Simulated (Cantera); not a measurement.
A perfectly stirred reactor is fed with 10.6 % C₂H₄, 18.7 % O₂, 70.6 % N₂, equivalence ratio 1.7, at 620000 Pa; it is adiabatic with a 325 K inlet, and is followed from long to short residence time, starting on the burning branch (τ in s: 0.32, 0.12, 0.043, 0.016, 0.0057, 0.0021, 0.00075, 0.00027, 9.9e-05).

Detailed kinetics in Cantera: GRI-Mech 3.0 (53 species, 325 reactions). GRI-Mech 3.0 was tuned for natural gas; its chemistry of ethylene as a main component is partial and can be far from experiment.

Q: Predict: blow-out, bracketed by the residence times tried; x(C₂H₄) at τ = 0.320 s; x(O₂) at τ = 0.320 s; x(HO₂) at τ = 0.320 s; x(C₂H) at τ = 0.320 s; x(CH₄) at τ = 0.320 s; x(C₂H₄) at τ = 5.70 ms; x(O₂) at τ = 5.70 ms; x(HO₂) at τ = 5.70 ms; x(C₂H) at τ = 5.70 ms; x(CH₄) at τ = 5.70 ms.

A: 
```json
{
 "blow_out_bracketed_by_the_residence_times_tried": "burning at 99.0 µs, the shortest tried",
 "x(C₂H₄) at τ = 0.320 s": "1.88e-6",
 "x(O₂) at τ = 0.320 s": "1.34e-5",
 "x(HO₂) at τ = 0.320 s": "4.44e-9",
 "x(C₂H) at τ = 0.320 s": "3.17e-8",
 "x(CH₄) at τ = 0.320 s": "0.000133",
 "x(C₂H₄) at τ = 5.70 ms": "6.61e-5",
 "x(O₂) at τ = 5.70 ms": "0.000499",
 "x(HO₂) at τ = 5.70 ms": "2.04e-7",
 "x(C₂H) at τ = 5.70 ms": "1.02e-6",
 "x(CH₄) at τ = 5.70 ms": "0.00139"
}
```
